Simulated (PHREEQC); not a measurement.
PHREEQC input (ion-association model, phreeqc.dat):

```
SOLUTION 1
  temp 25
  units mmol/kgw
  pH 7 charge
  P 2.1
  K 64
  Cl 48
  C(4) 1 CO2(g) -3.4
END
```

Output:

```
Initial solution 1.

-----------------------------Solution composition------------------------------

	Elements           Molality       Moles

	C(4)              1.071e-02   1.071e-02  Equilibrium with CO2(g)
	Cl                4.800e-02   4.800e-02
	K                 6.400e-02   6.400e-02
	P                 2.100e-03   2.100e-03

----------------------------Description of solution----------------------------

                                       pH  =   9.113      Charge balance
                                       pe  =   4.000
    Specific Conductance (µS/cm,  25°C)  = 7789
                        Density (g/cm³)  =   1.00037
                               Volume (L)  =   1.00469
                        Activity of water  =   0.998
                 Ionic strength (mol/kgw)  =   6.698e-02
                       Mass of water (kg)  =   1.000e+00
                 Total alkalinity (eq/kg)  =   1.390e-02
                       Total CO2 (mol/kg)  =   1.071e-02
                       Temperature (°C)  =  25.00
                  Electrical balance (eq)  =   1.336e-13
 Percent error, 100*(Cat-|An|)/(Cat+|An|)  =   0.00
                               Iterations  =   7
                                  Total H  = 1.110242e+02
                                  Total O  = 5.554676e+01

----------------------------Distribution of species----------------------------

                                               Log       Log       Log    mole V
   Species          Molality    Activity  Molality  Activity     Gamma  cm³/mol

   OH-             1.656e-05   1.311e-05    -4.781    -4.883    -0.102     -3.82
   H+              9.155e-10   7.707e-10    -9.038    -9.113    -0.075      0.00
   H2O             5.551e+01   9.979e-01     1.744    -0.001     0.000     18.07
C(4)          1.071e-02
   HCO3-           9.608e-03   7.801e-03    -2.017    -2.108    -0.090     25.05
   CO3-2           1.092e-03   4.747e-04    -2.962    -3.324    -0.362     -4.38
   CO2             1.334e-05   1.355e-05    -4.875    -4.868     0.007     34.43
   (CO2)2          3.317e-12   3.368e-12   -11.479   -11.473     0.007     68.87
Cl            4.800e-02
   Cl-             4.800e-02   3.815e-02    -1.319    -1.418    -0.100     18.29
H(0)          8.281e-30
   H2              4.140e-30   4.205e-30   -29.383   -29.376     0.007     28.61
K             6.400e-02
   K+              6.390e-02   5.067e-02    -1.195    -1.295    -0.101      9.20
   KHPO4-          1.027e-04   8.338e-05    -3.988    -4.079    -0.090     38.40
O(0)          4.624e-34
   O2              2.312e-34   2.348e-34   -33.636   -33.629     0.007     30.40
P             2.100e-03
   HPO4-2          1.981e-03   8.439e-04    -2.703    -3.074    -0.371      7.57
   KHPO4-          1.027e-04   8.338e-05    -3.988    -4.079    -0.090     38.40
   H2PO4-          1.290e-05   1.048e-05    -4.889    -4.980    -0.090     33.50
   PO4-3           3.801e-06   4.937e-07    -5.420    -6.307    -0.887    -21.38
   H3PO4           1.170e-12   1.189e-12   -11.932   -11.925     0.007     47.41

------------------------------Saturation indices-------------------------------

  Phase               SI** log IAP   log K(298 K,   1 atm)

  CO2(g)           -3.40     -4.87   -1.47  CO2	 Pressure   0.0 atm, phi 1.000
  H2(g)           -26.28    -29.38   -3.10  H2
  H2O(g)           -1.50     -0.00    1.50  H2O
  O2(g)           -30.74    -33.63   -2.89  O2
  Sylvite          -3.61     -2.71    0.90  KCl

**For a gas, SI = log10(fugacity). Fugacity = pressure * phi / 1 atm.
  For ideal gases, phi = 1.
```

Precipitation was switched off in this run. Rows of some solids may be left out of the saturation table. The pe isn't typed and stays at its default of 4, so the indices of metals, sulfur and redox gases mean little.
